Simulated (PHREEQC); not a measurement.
PHREEQC input (ion-association model, phreeqc.dat):

```
SOLUTION 1
  temp 20
  units mol/kgw
  pH 7 charge
  F 0.21826
  Si 0.00093
  N(-3) 0.00186
  B 0.00067
  Cl 0.0058
END
```

Output:

```
Initial solution 1.

-----------------------------Solution composition------------------------------

	Elements           Molality       Moles

	B                 6.700e-04   6.700e-04
	Cl                5.800e-03   5.800e-03
	F                 2.183e-01   2.183e-01
	N(-3)             1.860e-03   1.860e-03
	Si                9.300e-04   9.300e-04

----------------------------Description of solution----------------------------

                                       pH  =   1.728      Charge balance
                                       pe  =   4.000
    Specific Conductance (µS/cm,  20°C)  = 6779
                        Density (g/cm³)  =   1.00022
                               Volume (L)  =   1.00442
                        Activity of water  =   0.996
                 Ionic strength (mol/kgw)  =   2.394e-02
                       Mass of water (kg)  =   1.000e+00
                 Total alkalinity (eq/kg)  =  -2.222e-01
                       Temperature (°C)  =  20.00
                  Electrical balance (eq)  =  -1.055e-14
 Percent error, 100*(Cat-|An|)/(Cat+|An|)  =  -0.00
                               Iterations  =  21
                                  Total H  = 1.112363e+02
                                  Total O  = 5.550622e+01

----------------------------Distribution of species----------------------------

                                               Log       Log       Log    mole V
   Species          Molality    Activity  Molality  Activity     Gamma  cm³/mol

   H+              2.115e-02   1.869e-02    -1.675    -1.728    -0.054      0.00
   OH-             4.252e-13   3.649e-13   -12.371   -12.438    -0.066     -4.19
   H2O             5.551e+01   9.960e-01     1.744    -0.002     0.000     18.05
B             6.700e-04
   BF4-            6.688e-04   5.770e-04    -3.175    -3.239    -0.064     (0)
   BF3OH-          1.171e-06   1.010e-06    -5.932    -5.996    -0.064     (0)
   BF2(OH)2-       6.984e-09   6.026e-09    -8.156    -8.220    -0.064     (0)
   H3BO3           1.423e-10   1.431e-10    -9.847    -9.844     0.002     38.83
   BF(OH)3-        4.648e-13   4.010e-13   -12.333   -12.397    -0.064     (0)
   H2BO3-          4.655e-18   4.016e-18   -17.332   -17.396    -0.064     (0)
Cl            5.800e-03
   Cl-             5.800e-03   4.986e-03    -2.237    -2.302    -0.066     18.02
F             2.183e-01
   HF              1.893e-01   1.903e-01    -0.723    -0.720     0.002     12.26
   F-              8.652e-03   7.424e-03    -2.063    -2.129    -0.066     -1.27
   HF2-            6.027e-03   5.200e-03    -2.220    -2.284    -0.064     21.92
   SiF6-2          9.300e-04   5.233e-04    -3.032    -3.281    -0.250     42.67
   BF4-            6.688e-04   5.770e-04    -3.175    -3.239    -0.064     (0)
   BF3OH-          1.171e-06   1.010e-06    -5.932    -5.996    -0.064     (0)
   BF2(OH)2-       6.984e-09   6.026e-09    -8.156    -8.220    -0.064     (0)
   BF(OH)3-        4.648e-13   4.010e-13   -12.333   -12.397    -0.064     (0)
H(0)          5.173e-15
   H2              2.586e-15   2.601e-15   -14.587   -14.585     0.002     28.61
N(-3)         1.860e-03
   NH4+            1.860e-03   1.585e-03    -2.730    -2.800    -0.069     17.89
   NH3             3.356e-11   3.374e-11   -10.474   -10.472     0.002     24.19
O(0)          0.000e+00
   O2              0.000e+00   0.000e+00   -64.857   -64.855     0.002     29.98
Si            9.300e-04
   SiF6-2          9.300e-04   5.233e-04    -3.032    -3.281    -0.250     42.67
   H4SiO4          1.038e-14   1.043e-14   -13.984   -13.982     0.002     52.53
   H3SiO4-         7.990e-23   6.879e-23   -22.097   -22.162    -0.065     27.95
   H2SiO4-2        3.153e-34   1.790e-34   -33.501   -33.747    -0.246     (0)

------------------------------Saturation indices-------------------------------

  Phase               SI** log IAP   log K(293 K,   1 atm)

  Chalcedony      -10.37    -13.98   -3.61  SiO2
  H2(g)           -11.50    -14.58   -3.09  H2
  H2O(g)           -1.64     -0.00    1.63  H2O
  NH3(g)          -12.37    -10.47    1.90  NH3
  O2(g)           -62.00    -64.85   -2.85  O2
  Quartz           -9.92    -13.98   -4.06  SiO2
  SiO2(a)         -11.22    -13.98   -2.75  SiO2

**For a gas, SI = log10(fugacity). Fugacity = pressure * phi / 1 atm.
  For ideal gases, phi = 1.
```

Precipitation was switched off in this run. Species that the database lacks are ignored. SiF6-2 is the database's only silicon fluoride. Real BF4- forms and hydrolyses slowly; the run takes it at equilibrium. Rows of some solids may be left out of the saturation table. The pe isn't typed and stays at its default of 4, so the indices of metals, sulfur and redox gases mean little. The printed conductance leaves out ions that have no diffusion coefficient in the database.
